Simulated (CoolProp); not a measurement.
The fluid at 612.92 K and 0.778 MPa flows at 6.1 m/s in a round tube of 20 mm bore and 1.5 µm roughness, fully developed (64/Re and Nu = 3.66 if laminar; Colebrook and Gnielinski if turbulent). The same conditions are run with several fluids, on thermodynamics alone (safety and materials aside).

Computed with CoolProp (reference Helmholtz-energy equation of state of each fluid (n-dodecane: Lemmon 2004; oxygen: Schmidt 1985; m-xylene: Zhou 2012; ethane: Bücker 2006; n-octane: Beckmüller 2019)).

| fluid | Reynolds number | Darcy friction factor | pressure drop (Pa/m) | heat-transfer coefficient (W/(m² K)) | mass flow (kg/h) |
|---|---|---|---|---|---|
| n-dodecane | 453000 | 0.0143 | 475 | 1360 | 246 |
| oxygen | 16800 | 0.0272 | 123 | 111 | 33.6 |
| m-xylene | 161000 | 0.0168 | 278 | 578 | 122 |
| ethane | 32000 | 0.0233 | 100.0 | 281 | 31.8 |
| n-octane | 199000 | 0.0162 | 290 | 780 | 132 |

Above 300 K oxygen's equation is extrapolated.

Transport values come from each fluid's own correlations.
